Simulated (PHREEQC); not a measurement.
NaOH is added in steps, without added water, to 1 kg of water holding 36 mmol/kgw CdCl2 and 48 mmol/kgw Na2SO4, at 20 °C. O2 is buffered at 0.21 atm. No CO2 enters from the air. Solids allowed: Cd(OH)2, CdOHCl, Halite, Mirabilite. Others were left out.

Base run: PHREEQC, ion-association model, wateq4f.dat. Each further column changes one thing. The table gives pH.

```
NaOH added (mol)   base  all activity coefficients set to 1  Davies equation for every ion  Debye-Hückel limiting law
----------------  -----  ----------------------------------  -----------------------------  -------------------------
0                  5.88                                5.87                           5.88                       5.95
0.009625           7.71                                7.64                           7.70                       7.88
0.01925            7.94                                7.90                           7.93                       8.10
0.02888            8.36                                8.34                           8.35                       8.45
0.0385             8.56                                8.68                           8.57                       8.51
0.04813            8.62                                8.76                           8.64                       8.57
0.05775            8.69                                8.82                           8.70                       8.62
0.06738            8.74                                8.88                           8.76                       8.78
0.077             11.72                               11.87                          11.74                      11.64
```
